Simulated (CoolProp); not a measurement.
The fluid at 298.15 K and 0.0195 MPa is compressed adiabatically to 0.0316 MPa with isentropic efficiency 1. The same conditions are run with several fluids, on thermodynamics alone (safety and materials aside).

Values from CoolProp's reference Helmholtz-energy equation of state of each fluid (R113: Marx 1992; chloromethane (R40): Thol 2014; CHF3 (R23): Penoncello 2003; fluoroethane (R161): Wu 2012; CH3F (R41): Lemmon 2006).

Q: Rank R113, chloromethane (R40), CHF3 (R23), fluoroethane (R161), CH3F (R41) by work (kJ/kg), highest first.

A: CH3F (R41) (37.0), fluoroethane (R161) (25.7), chloromethane (R40) (24.8), CHF3 (R23) (17.7), R113 (6.42)

```
fluid                final temperature (K)  final density (kg/m³)
-------------------  ---------------------  ---------------------
R113                                 308.3                   2.34
chloromethane (R40)                  328.3                  0.587
CHF3 (R23)                           322.0                  0.828
fluoroethane (R161)                  318.5                  0.576
CH3F (R41)                           331.0                  0.391
```
